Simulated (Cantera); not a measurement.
Source: NASA polynomial tables (part measured, part estimated), evaluated in Cantera. Values are per mole of reaction as written; species without (g) are pure solids or liquids, kept so even where they would boil at 1 bar. TiO: taken at fixed stoichiometry.

4 TiO2 + N2(g) → 2 NO2(g) + 4 TiO

| T (K) | ΔH° (kJ) | ΔS° (J/K) | ΔG° (kJ) | log10 K | condensed phases |
|---|---|---|---|---|---|
| 1673 | 1708.2 | 240.7 | 1305.4 | -40.76 | TiO2(rutile), TiO(s) |
| 1873 | 1719.9 | 247.4 | 1256.6 | -35.04 | TiO2(rutile), TiO(s) |
| 2073 | (withheld) | (withheld) | (withheld) | (withheld) | TiO2(rutile), TiO(l) |
| 2273 | (withheld) | (withheld) | (withheld) | (withheld) | TiO2(l), TiO(l) |
| 2473 | 1615.7 | 203.7 | 1111.9 | -23.49 | TiO2(l), TiO(l) |

Complete the blanks.


- 2073, ΔH° (kJ): 1899.5
- 2073, ΔS° (J/K): 336.3
- 2073, ΔG° (kJ): 1202.3
- 2073, log10 K: -30.29
- 2273, ΔH° (kJ): 1626.0
- 2273, ΔS° (J/K): 208.1
- 2273, ΔG° (kJ): 1153.1
- 2273, log10 K: -26.50
